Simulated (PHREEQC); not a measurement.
Consider water at 25 °C with 0.067 mol/kgw NH3, 6.4e-05 mol/kgw Na2SiO3, 0.0048 mol/kgw Na2CO3 and 0.016 mol/kgw KCl. Closed to the air; pH follows from the charge balance.

Model: ion-association model, phreeqc.dat, run in PHREEQC.

### Question
Give the saturation index SI = log(IAP/K) of Chalcedony (SiO2), Halite (NaCl), SiO2(a) (SiO2), Quartz (SiO2), Sylvite (KCl), before anything precipitates. Which could form?

### Answer
Chalcedony -2.02; Halite -5.54; SiO2(a) -2.86; Quartz -1.59; Sylvite -4.64. All of them are undersaturated. (pH 11.11.)
